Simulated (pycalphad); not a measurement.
Computed with pycalphad from the COST 507 light-alloy database (1999), at 1 atm. These are 1990s assessments: newer ones move some temperatures and phases. Amounts are mole fractions of atoms.

Q: Give the equilibrium state of Hf-4.46B (at.%) at 2027 °C.

A: bcc, fraction 0.592, with 0.54 B at.%; liquid, fraction 0.408, with 10.1 B at.%.

Q: Give the equilibrium state of Hf-4.46B (at.%) at 1427 °C.

A: 
```
T = 1700.00 K, P = 101325 Pa, N = 1 mol of atoms
G = -121235 J/mol, H = 36389 J/mol, S = 92.72 J/(mol K)  (SER reference)
chemical potentials (J/mol): Hf -117952, B -191558
phase             fraction      x(Hf)       x(B)
HCP_A3              0.9223     0.9938     0.0062
BM                  0.0777     0.5000     0.5000
```

Database names, with the compositions (at.%) that they take in these runs: BM: Hf 50 B 50. HCP_A3 is hcp.
